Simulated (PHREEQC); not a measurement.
Part of a PHREEQC output (ion-association model, wateq4f.dat) (species under 1e-09 mol/kgw left out):

```
Initial solution 1.

-----------------------------Solution composition------------------------------

	Elements           Molality       Moles

	F                 3.402e-01   3.402e-01
	S(6)              8.600e-02   8.600e-02
	Si                4.800e-02   4.800e-02
	Tma               2.200e-03   2.200e-03

----------------------------Description of solution----------------------------

                                       pH  =   0.811      Charge balance
                                       pe  =   4.000
                        Activity of water  =   0.994
                 Ionic strength (mol/kgw)  =   2.611e-01
                       Mass of water (kg)  =   1.000e+00
                 Total alkalinity (eq/kg)  =  -5.100e-01
                       Temperature (°C)  =  15.00
                  Electrical balance (eq)  =   1.177e-12
 Percent error, 100*(Cat-|An|)/(Cat+|An|)  =   0.00
                               Iterations  =  10
                                  Total H  = 1.113304e+02
                                  Total O  = 5.585022e+01

----------------------------Distribution of species----------------------------

                                               Log       Log       Log    mole V
   Species          Molality    Activity  Molality  Activity     Gamma  cm³/mol

   H+              1.955e-01   1.544e-01    -0.709    -0.811    -0.102      0.00
   H2O             5.551e+01   9.936e-01     1.744    -0.003     0.000     18.03
F             3.402e-01
   SiF6-2          4.800e-02   1.326e-02    -1.319    -1.877    -0.559     (0)
   HF              3.951e-02   4.195e-02    -1.403    -1.377     0.026     (0)
   H2F2            6.144e-03   6.525e-03    -2.212    -2.185     0.026     (0)
   F-              3.135e-04   2.160e-04    -3.504    -3.665    -0.162     (0)
   HF2-            4.611e-05   3.177e-05    -4.336    -4.498    -0.162     (0)
S(6)          8.600e-02
   HSO4-           7.065e-02   5.044e-02    -1.151    -1.297    -0.146     (0)
   SO4-2           1.535e-02   4.140e-03    -1.814    -2.383    -0.569     (0)
Si            4.800e-02
   SiF6-2          4.800e-02   1.326e-02    -1.319    -1.877    -0.559     (0)
   H4SiO4          5.364e-08   5.696e-08    -7.271    -7.244     0.026     (0)
Tma           2.200e-03
   Tma+            2.200e-03   1.544e-03    -2.658    -2.811    -0.154     (0)

------------------------------Saturation indices-------------------------------

  Phase               SI** log IAP   log K(288 K,   1 atm)

  Chalcedony       -3.57     -7.24   -3.67  SiO2
  Cristobalite     -3.51     -7.24   -3.73  SiO2
  H2(g)            -9.62    -12.73   -3.11  H2
  H2O(g)           -1.78     -0.00    1.78  H2O
  O2(g)           -67.46    -70.27   -2.81  O2
  Quartz           -3.11     -7.24   -4.13  SiO2
  Silicagel        -4.11     -7.24   -3.13  SiO2
  SiO2(a)          -4.44     -7.24   -2.80  SiO2

**For a gas, SI = log10(fugacity). Fugacity = pressure * phi / 1 atm.
  For ideal gases, phi = 1.
```

Question: What share of the S does its main species hold, and what mean charge does dissolved S carry?

Answer: HSO4- holds 82 % of the S; over all its species the charge per S is -1.18.

Precipitation was switched off in this run. (CH3)4N+ isn't in the database: it is added as a free cation with an ion size of 4 Å. SiF6-2 is the database's only silicon fluoride. Rows of some solids may be left out of the saturation table. The pe isn't typed and stays at its default of 4, so the indices of metals, sulfur and redox gases mean little. Solids whose constants lack an enthalpy keep their 25 °C log K in the table.
